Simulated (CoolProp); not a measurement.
The fluid at 293.15 K and 0.459 MPa flows at 8.2 m/s in a round tube of 12.7 mm bore and 15 µm roughness, fully developed (64/Re and Nu = 3.66 if laminar; Colebrook and Gnielinski if turbulent). The same conditions are run with several fluids, on thermodynamics alone (safety and materials aside).

The numbers come from the reference Helmholtz-energy equation of state of each fluid (CF4 (R14): Platzer 1990; CHF3 (R23): Penoncello 2003; C2F6 (R116): Lemmon 2006; ammonia: Gao 2020; CH2F2 (R32): Tillner-Roth 1997) in CoolProp. The equations of Platzer and Polt are older, rougher fits.

Rank CF4 (R14), CHF3 (R23), C2F6 (R116), ammonia, CH2F2 (R32) by Reynolds number, highest first.

C2F6 (R116) (206000), CF4 (R14) (102000), CHF3 (R23) (97200), CH2F2 (R32) (82700), ammonia (36000)

```csv
fluid,Darcy friction factor,pressure drop (Pa/m),heat-transfer coefficient (W/(m² K)),mass flow (kg/h)
CF4 (R14),0.0227,1020,306,63.1
CHF3 (R23),0.0228,828,266,51.2
C2F6 (R116),0.0217,1570,540,103
ammonia,0.0256,230,219,12.7
CH2F2 (R32),0.0232,641,241,39.1
```

Transport values come from each fluid's own correlations; those of CF4 (R14), C2F6 (R116), CH2F2 (R32) are estimates that may be off by 10 % or more.
